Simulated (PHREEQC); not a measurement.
PHREEQC input (ion-association model, phreeqc.dat):

```
SOLUTION 1
  temp 15
  units mmol/kgw
  pH 7 charge
  S(6) 3.6
  Cu(2) 3.6
  Cl 0.15
  Fe(3) 0.05
END
```

Output:

```
Initial solution 1.

-----------------------------Solution composition------------------------------

	Elements           Molality       Moles

	Cl                1.500e-04   1.500e-04
	Cu(2)             3.600e-03   3.600e-03
	Fe(3)             5.000e-05   5.000e-05
	S(6)              3.600e-03   3.600e-03

----------------------------Description of solution----------------------------

                                       pH  =   4.196      Charge balance
                                       pe  =   4.000
    Specific Conductance (µS/cm,  15°C)  = 555
                        Density (g/cm³)  =   0.99971
                               Volume (L)  =   1.00087
                        Activity of water  =   1.000
                 Ionic strength (mol/kgw)  =   1.177e-02
                       Mass of water (kg)  =   1.000e+00
                 Total alkalinity (eq/kg)  =  -1.000e-04
                       Temperature (°C)  =  15.00
                  Electrical balance (eq)  =   9.854e-13
 Percent error, 100*(Cat-|An|)/(Cat+|An|)  =   0.00
                               Iterations  =   9
                                  Total H  = 1.110126e+02
                                  Total O  = 5.552070e+01

----------------------------Distribution of species----------------------------

                                               Log       Log       Log    mole V
   Species          Molality    Activity  Molality  Activity     Gamma  cm³/mol

   H+              7.002e-05   6.367e-05    -4.155    -4.196    -0.041      0.00
   OH-             7.964e-11   7.124e-11   -10.099   -10.147    -0.048     -4.55
   H2O             5.551e+01   9.999e-01     1.744    -0.000     0.000     18.03
Cl            1.500e-04
   Cl-             1.495e-04   1.339e-04    -3.825    -3.873    -0.048     17.74
   CuCl+           4.663e-07   4.178e-07    -6.331    -6.379    -0.048      3.71
   FeCl+2          6.935e-10   4.530e-10    -9.159    -9.344    -0.185     (0)
   CuCl2           2.679e-11   2.686e-11   -10.572   -10.571     0.001     17.53
   FeCl2+          4.183e-13   3.761e-13   -12.378   -12.425    -0.046     (0)
   CuCl3-          1.185e-17   1.062e-17   -16.926   -16.974    -0.048     (0)
   FeCl3           5.021e-18   5.035e-18   -17.299   -17.298     0.001     (0)
   CuCl4-2         8.586e-24   5.608e-24   -23.066   -23.251    -0.185     (0)
Cu(2)         3.600e-03
   Cu+2            2.910e-03   1.924e-03    -2.536    -2.716    -0.180    -26.34
   CuSO4           6.896e-04   6.914e-04    -3.161    -3.160     0.001     11.64
   CuCl+           4.663e-07   4.178e-07    -6.331    -6.379    -0.048      3.71
   CuOH+           3.373e-07   3.022e-07    -6.472    -6.520    -0.048     (0)
   Cu2(OH)2+2      2.212e-08   1.430e-08    -7.655    -7.845    -0.189     (0)
   Cu(OH)2         9.888e-09   9.915e-09    -8.005    -8.004     0.001     (0)
   CuCl2           2.679e-11   2.686e-11   -10.572   -10.571     0.001     17.53
   CuCl3-          1.185e-17   1.062e-17   -16.926   -16.974    -0.048     (0)
   Cu(OH)3-        1.046e-17   9.381e-18   -16.980   -17.028    -0.047     (0)
   CuCl4-2         8.586e-24   5.608e-24   -23.066   -23.251    -0.185     (0)
   Cu(OH)4-2       4.546e-26   2.939e-26   -25.342   -25.532    -0.189     (0)
Fe(3)         5.000e-05
   Fe(OH)2+        3.346e-05   3.012e-05    -4.475    -4.521    -0.046     (0)
   FeOH+2          1.313e-05   8.576e-06    -4.882    -5.067    -0.185     (0)
   FeSO4+          2.852e-06   2.564e-06    -5.545    -5.591    -0.046     (0)
   Fe+3            3.658e-07   1.555e-07    -6.437    -6.808    -0.371     (0)
   Fe(SO4)2-       1.135e-07   1.018e-07    -6.945    -6.992    -0.047     (0)
   Fe(OH)3         3.871e-08   3.881e-08    -7.412    -7.411     0.001     (0)
   Fe2(OH)2+4      1.737e-08   3.036e-09    -7.760    -8.518    -0.757     (0)
   Fe3(OH)4+5      7.573e-10   4.964e-11    -9.121   -10.304    -1.183     (0)
   FeCl+2          6.935e-10   4.530e-10    -9.159    -9.344    -0.185     (0)
   FeHSO4+2        6.898e-10   4.460e-10    -9.161    -9.351    -0.189     (0)
   FeCl2+          4.183e-13   3.761e-13   -12.378   -12.425    -0.046     (0)
   Fe(OH)4-        4.074e-13   3.668e-13   -12.390   -12.436    -0.046     (0)
   FeCl3           5.021e-18   5.035e-18   -17.299   -17.298     0.001     (0)
H(0)          6.346e-20
   H2              3.173e-20   3.182e-20   -19.499   -19.497     0.001     28.62
O(0)          0.000e+00
   O2              0.000e+00   0.000e+00   -56.726   -56.725     0.001     29.51
S(6)          3.600e-03
   SO4-2           2.897e-03   1.890e-03    -2.538    -2.724    -0.185     13.15
   CuSO4           6.896e-04   6.914e-04    -3.161    -3.160     0.001     11.64
   HSO4-           1.059e-05   9.495e-06    -4.975    -5.023    -0.047     39.52
   FeSO4+          2.852e-06   2.564e-06    -5.545    -5.591    -0.046     (0)
   Fe(SO4)2-       1.135e-07   1.018e-07    -6.945    -6.992    -0.047     (0)
   FeHSO4+2        6.898e-10   4.460e-10    -9.161    -9.351    -0.189     (0)

------------------------------Saturation indices-------------------------------

  Phase               SI** log IAP   log K(288 K,   1 atm)

  Fe(OH)3(a)        0.89      5.78    4.89  Fe(OH)3
  Goethite          6.41      5.78   -0.63  FeOOH
  H2(g)           -16.42    -19.50   -3.07  H2
  H2O(g)           -1.77     -0.00    1.77  H2O
  Hematite         14.78     11.56   -3.22  Fe2O3
  O2(g)           -53.91    -56.72   -2.81  O2

**For a gas, SI = log10(fugacity). Fugacity = pressure * phi / 1 atm.
  For ideal gases, phi = 1.
```

Precipitation was switched off in this run. The solution is supersaturated, for example in Hematite (slow to form), Goethite (slow to form), so a real one may precipitate; this is no full list. Complexes and solids missing from the database can't appear. Rows of some solids may be left out of the saturation table. The pe isn't typed and stays at its default of 4, so the indices of metals, sulfur and redox gases mean little. Solids whose constants lack an enthalpy keep their 25 °C log K in the table.
